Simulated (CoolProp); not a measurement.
A simple Rankine cycle with isopentane: condensing at 329.15 K, boiler at 2.09 MPa, turbine inlet 499 K, turbine efficiency 0.65, pump efficiency 0.7, no recuperator. Each further row changes one setting.

Model: reference Helmholtz-energy equation of state, Lemmon 2006, in CoolProp. It is a short technical equation, of lower accuracy than the large ones.

```csv
case,thermal efficiency (%),net work (kJ/kg),heat in (kJ/kg),turbine exit temperature (K),volume ratio over the turbine
as stated,…,…,659,457.7,…
condensing temperature 321.15 K,10.6,71.9,…,454.2,…
boiler pressure 1.46 MPa,…,56.7,673,466.8,6.21
turbine efficiency 0.55,…,…,659,462.2,9.44
```

Question: Fill in the missing entries.

Answer: 
- as stated, thermal efficiency (%): 9.8
- as stated, net work (kJ/kg): 64.5
- as stated, volume ratio over the turbine: 9.34
- condensing temperature 321.15 K, heat in (kJ/kg): 678
- condensing temperature 321.15 K, volume ratio over the turbine: 11.7
- boiler pressure 1.46 MPa, thermal efficiency (%): 8.4
- turbine efficiency 0.55, thermal efficiency (%): 8.2
- turbine efficiency 0.55, net work (kJ/kg): 53.9
